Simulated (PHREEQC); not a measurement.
PHREEQC input (ion-association model, wateq4f.dat):

```
SOLUTION 1
  temp 16
  units mmol/kgw
  pH 3.34
  pe 12.6
  Na 1.19
  K 0.397
  Ca 0.303
  Mg 7.08
  Cl 2.08
  S(6) 7.45
  Fe(3) 0.012
END
```

Output (species under 1e-12 mol/kgw left out):

```
Initial solution 1.

-----------------------------Solution composition------------------------------

	Elements           Molality       Moles

	Ca                3.030e-04   3.030e-04
	Cl                2.080e-03   2.080e-03
	Fe(3)             1.200e-05   1.200e-05
	K                 3.970e-04   3.970e-04
	Mg                7.080e-03   7.080e-03
	Na                1.190e-03   1.190e-03
	S(6)              7.450e-03   7.450e-03

----------------------------Description of solution----------------------------

                                       pH  =   3.340
                                       pe  =  12.600
                        Activity of water  =   1.000
                 Ionic strength (mol/kgw)  =   2.427e-02
                       Mass of water (kg)  =   1.000e+00
                 Total alkalinity (eq/kg)  =  -6.673e-04
                       Temperature (°C)  =  16.00
                  Electrical balance (eq)  =   5.234e-05
 Percent error, 100*(Cat-|An|)/(Cat+|An|)  =   0.20
                               Iterations  =   5
                                  Total H  = 1.110131e+02
                                  Total O  = 5.553602e+01

----------------------------Distribution of species----------------------------

                                               Log       Log       Log    mole V
   Species          Molality    Activity  Molality  Activity     Gamma  cm³/mol

   H+              5.172e-04   4.571e-04    -3.286    -3.340    -0.054      0.00
   OH-             1.249e-11   1.072e-11   -10.903   -10.970    -0.066     (0)
   H2O             5.551e+01   9.997e-01     1.744    -0.000     0.000     18.04
Ca            3.030e-04
   Ca+2            2.297e-04   1.305e-04    -3.639    -3.884    -0.246     (0)
   CaSO4           7.305e-05   7.346e-05    -4.136    -4.134     0.002     (0)
   CaHSO4+         2.058e-07   1.776e-07    -6.686    -6.751    -0.064     (0)
Cl            2.080e-03
   Cl-             2.080e-03   1.786e-03    -2.682    -2.748    -0.066     (0)
   FeCl+2          1.522e-08   8.570e-09    -7.817    -8.067    -0.250     (0)
   FeCl2+          1.064e-10   9.178e-11    -9.973   -10.037    -0.064     (0)
Fe(3)         1.200e-05
   FeSO4+          6.760e-06   5.856e-06    -5.170    -5.232    -0.062     (0)
   FeOH+2          3.097e-06   1.743e-06    -5.509    -5.759    -0.250     (0)
   Fe(OH)2+        1.023e-06   8.880e-07    -5.990    -6.052    -0.061     (0)
   Fe+3            6.483e-07   2.132e-07    -6.188    -6.671    -0.483     (0)
   Fe(SO4)2-       4.405e-07   3.801e-07    -6.356    -6.420    -0.064     (0)
   FeCl+2          1.522e-08   8.570e-09    -7.817    -8.067    -0.250     (0)
   FeHSO4+2        1.315e-08   7.287e-09    -7.881    -8.137    -0.256     (0)
   Fe2(OH)2+4      1.272e-09   1.200e-10    -8.896    -9.921    -1.025     (0)
   Fe(OH)3         1.660e-10   1.670e-10    -9.780    -9.777     0.002     (0)
   FeCl2+          1.064e-10   9.178e-11    -9.973   -10.037    -0.064     (0)
   Fe3(OH)4+5      2.096e-12   5.243e-14   -11.679   -13.280    -1.602     (0)
K             3.970e-04
   K+              3.899e-04   3.349e-04    -3.409    -3.475    -0.066     (0)
   KSO4-           7.091e-06   6.156e-06    -5.149    -5.211    -0.061     (0)
Mg            7.080e-03
   Mg+2            5.343e-03   3.076e-03    -2.272    -2.512    -0.240     (0)
   MgSO4           1.737e-03   1.747e-03    -2.760    -2.758     0.002     (0)
   MgOH+           1.210e-11   1.057e-11   -10.917   -10.976    -0.059     (0)
Na            1.190e-03
   Na+             1.173e-03   1.014e-03    -2.931    -2.994    -0.063     (0)
   NaSO4-          1.698e-05   1.474e-05    -4.770    -4.831    -0.061     (0)
S(6)          7.450e-03
   SO4-2           5.477e-03   3.076e-03    -2.261    -2.512    -0.251     (0)
   MgSO4           1.737e-03   1.747e-03    -2.760    -2.758     0.002     (0)
   HSO4-           1.310e-04   1.132e-04    -3.883    -3.946    -0.064     (0)
   CaSO4           7.305e-05   7.346e-05    -4.136    -4.134     0.002     (0)
   NaSO4-          1.698e-05   1.474e-05    -4.770    -4.831    -0.061     (0)
   KSO4-           7.091e-06   6.156e-06    -5.149    -5.211    -0.061     (0)
   FeSO4+          6.760e-06   5.856e-06    -5.170    -5.232    -0.062     (0)
   Fe(SO4)2-       4.405e-07   3.801e-07    -6.356    -6.420    -0.064     (0)
   CaHSO4+         2.058e-07   1.776e-07    -6.686    -6.751    -0.064     (0)
   FeHSO4+2        1.315e-08   7.287e-09    -7.881    -8.137    -0.256     (0)

------------------------------Saturation indices-------------------------------

  Phase               SI** log IAP   log K(289 K,   1 atm)

  Brucite         -13.29      4.17   17.46  Mg(OH)2
  Epsomite         -2.82     -5.02   -2.20  MgSO4:7H2O
  Fe(OH)2.7Cl.3     4.56      1.52   -3.04  Fe(OH)2.7Cl0.3
  Fe(OH)3(a)       -1.54      3.35    4.89  Fe(OH)3
  Goethite          4.02      3.35   -0.67  FeOOH
  Gypsum           -1.81     -6.40   -4.58  CaSO4:2H2O
  H2(g)           -31.88    -34.99   -3.11  H2
  H2O(g)           -1.75     -0.00    1.75  H2O
  Halite           -7.30     -5.74    1.56  NaCl
  Hematite         10.00      6.70   -3.30  Fe2O3
  Jarosite(ss)      1.40     -8.43   -9.83  (K0.77Na0.03H0.2)Fe3(SO4)2(OH)6
  Jarosite-K        0.02     -8.47   -8.50  KFe3(SO4)2(OH)6
  Jarosite-Na      -3.54     -7.99   -4.45  NaFe3(SO4)2(OH)6
  JarositeH        -4.21     -8.34   -4.13  (H3O)Fe3(SO4)2(OH)6
  Maghemite         0.31      6.70    6.39  Fe2O3
  Mirabilite       -6.95     -8.50   -1.55  Na2SO4:10H2O
  O2(g)           -22.57    -25.40   -2.82  O2
  Portlandite     -20.71      2.80   23.51  Ca(OH)2
  Thenardite       -8.33     -8.50   -0.17  Na2SO4

**For a gas, SI = log10(fugacity). Fugacity = pressure * phi / 1 atm.
  For ideal gases, phi = 1.
```

No solid was allowed to form. Examples of supersaturated solids here: Hematite (slow to form), Goethite (slow to form). Others may be too. Complexes and solids missing from the database can't appear. Rows of some solids may be left out of the saturation table. Solids whose constants lack an enthalpy keep their 25 °C log K in the table.
